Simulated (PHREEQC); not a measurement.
Dissolve 0.3 mol/kgw NaCl and 0.45 mol/kgw K2SO4 at 25 °C. Closed to the air; pH follows from the charge balance.

All values are PHREEQC results (Pitzer model, pitzer.dat), not measurements.

Problem. Give the saturation index SI = log(IAP/K) of Halite (NaCl), Arcanite (K2SO4), Sylvite (KCl), before anything precipitates. Which could form?

Solution. Halite -3.17; Arcanite -0.37; Sylvite -2.03. All of them are undersaturated.

A positive SI says that a solid can form, not how fast.
